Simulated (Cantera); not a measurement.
Cantera with NASA thermochemical tables; ideal gases at 1 bar, condensed phases pure. Values are per mole of reaction as written; species without (g) are pure solids or liquids, kept so even where they would boil at 1 bar.

Hg(g) + H2O(g) → H2(g) + HgO

| T (K) | ΔH° (kJ) | ΔS° (J/K) | ΔG° (kJ) | log10 K |
|---|---|---|---|---|
| 300 | 89.7 | -162.7 | 138.5 | -24.12 |
| 350 | ? | ? | ? | ? |
| 375 | 91.2 | -158.2 | 150.5 | -20.97 |
| 400 | 91.8 | -156.8 | 154.5 | -20.17 |
| 425 | ? | ? | ? | ? |
| 450 | ? | ? | ? | ? |
| 475 | ? | ? | ? | ? |

**Question.** Complete the blanks.

**Answer.** 
- 350, ΔH° (kJ): 90.7
- 350, ΔS° (J/K): -159.7
- 350, ΔG° (kJ): 146.6
- 350, log10 K: -21.87
- 425, ΔH° (kJ): 92.3
- 425, ΔS° (J/K): -155.4
- 425, ΔG° (kJ): 158.4
- 425, log10 K: -19.47
- 450, ΔH° (kJ): 92.9
- 450, ΔS° (J/K): -154.1
- 450, ΔG° (kJ): 162.3
- 450, log10 K: -18.83
- 475, ΔH° (kJ): 93.5
- 475, ΔS° (J/K): -152.8
- 475, ΔG° (kJ): 166.1
- 475, log10 K: -18.26
